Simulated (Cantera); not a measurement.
Feed: 1 mol acetone, 2.1 mol H2O, 1 mol H2, held at 2898.15 K and 0.0100 bar.

Method: chemical equilibrium by Gibbs-energy minimisation in Cantera with the NASA 1993 tables (ideal gas, pure condensed phases). Candidate condensed phases: C, C6H6, C7H8, C8H18, H2O; 110 gas species. The feed counts by its element totals alone. Equilibrium is a limit: real reactors are often held back by kinetics, nucleation or transport.

Base state: H 0.534, CO 0.240, H2 0.218, O 0.00299, H2O 0.00263, OH 0.00197, CO2 0.000402, O2 1.43e-5 (mole fractions); condensed: gas only.

**Question.** What changes in the equilibrium state with this change: pressure from 0.0100 bar to 0.00310 bar?

**Answer.** 
| species | before | after |
|---|---|---|
| H | 0.534 | 0.669 |
| CO | 0.240 | 0.217 |
| H2 | 0.218 | 0.106 |
| H2O | 0.00263 | 0.000673 |
| CO2 | 0.000402 | 0.000191 |
| O | 0.00299 | 0.00506 |
| OH | 0.00197 | 0.00130 |
| O2 | 1.43e-5 | 1.28e-5 |
